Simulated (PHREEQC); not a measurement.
Part of a PHREEQC output (ion-association model, phreeqc.dat) (species under 1e-09 mol/kgw left out):

```
Initial solution 1.

-----------------------------Solution composition------------------------------

	Elements           Molality       Moles

	Cl                4.700e-04   4.700e-04
	F                 2.300e-01   2.300e-01
	K                 4.700e-04   4.700e-04
	Na                6.000e-04   6.000e-04
	S(6)              3.000e-04   3.000e-04

----------------------------Description of solution----------------------------

                                       pH  =   1.788      Charge balance
                                       pe  =   4.000
    Specific Conductance (µS/cm,  20°C)  = 5744
                        Density (g/cm³)  =   1.00020
                               Volume (L)  =   1.00448
                        Activity of water  =   0.996
                 Ionic strength (mol/kgw)  =   1.950e-02
                       Mass of water (kg)  =   1.000e+00
                 Total alkalinity (eq/kg)  =  -2.300e-01
                       Temperature (°C)  =  20.00
                  Electrical balance (eq)  =  -1.417e-14
 Percent error, 100*(Cat-|An|)/(Cat+|An|)  =  -0.00
                               Iterations  =   9
                                  Total H  = 1.112424e+02
                                  Total O  = 5.550742e+01

----------------------------Distribution of species----------------------------

                                               Log       Log       Log    mole V
   Species          Molality    Activity  Molality  Activity     Gamma  cm³/mol

   H+              1.828e-02   1.629e-02    -1.738    -1.788    -0.050      0.00
   H2O             5.551e+01   9.959e-01     1.744    -0.002     0.000     18.05
Cl            4.700e-04
   Cl-             4.700e-04   4.091e-04    -3.328    -3.388    -0.060     18.00
F             2.300e-01
   HF              2.037e-01   2.046e-01    -0.691    -0.689     0.002     12.26
   F-              1.053e-02   9.154e-03    -1.978    -2.038    -0.061     -1.29
   HF2-            7.894e-03   6.891e-03    -2.103    -2.162    -0.059     21.91
   NaF             2.740e-06   2.752e-06    -5.562    -5.560     0.002      7.06
K             4.700e-04
   K+              4.697e-04   4.086e-04    -3.328    -3.389    -0.061      8.93
   KSO4-           2.690e-07   2.361e-07    -6.570    -6.627    -0.057     34.06
Na            6.000e-04
   Na+             5.970e-04   5.225e-04    -3.224    -3.282    -0.058     -1.60
   NaF             2.740e-06   2.752e-06    -5.562    -5.560     0.002      7.06
   NaSO4-          2.597e-07   2.279e-07    -6.586    -6.642    -0.057     14.79
S(6)          3.000e-04
   SO4-2           1.529e-04   8.989e-05    -3.816    -4.046    -0.231     14.19
   HSO4-           1.466e-04   1.280e-04    -3.834    -3.893    -0.059     40.00
   KSO4-           2.690e-07   2.361e-07    -6.570    -6.627    -0.057     34.06
   NaSO4-          2.597e-07   2.279e-07    -6.586    -6.642    -0.057     14.79

------------------------------Saturation indices-------------------------------

  Phase               SI** log IAP   log K(293 K,   1 atm)

  H2(g)           -11.62    -14.70   -3.09  H2
  H2O(g)           -1.64     -0.00    1.63  H2O
  Halite           -8.24     -6.67    1.57  NaCl
  O2(g)           -61.76    -64.62   -2.85  O2
  Sylvite          -7.65     -6.78    0.87  KCl

**For a gas, SI = log10(fugacity). Fugacity = pressure * phi / 1 atm.
  For ideal gases, phi = 1.
```

Task: What share of the S does its main species hold, and what mean charge does dissolved S carry?

Result: SO4-2 holds 51 % of the S; over all its species the charge per S is -1.51.

Precipitation was switched off in this run. Complexes and solids missing from the database can't appear. Rows of some solids may be left out of the saturation table. The pe isn't typed and stays at its default of 4, so the indices of metals, sulfur and redox gases mean little. The printed conductance leaves out ions that have no diffusion coefficient in the database.
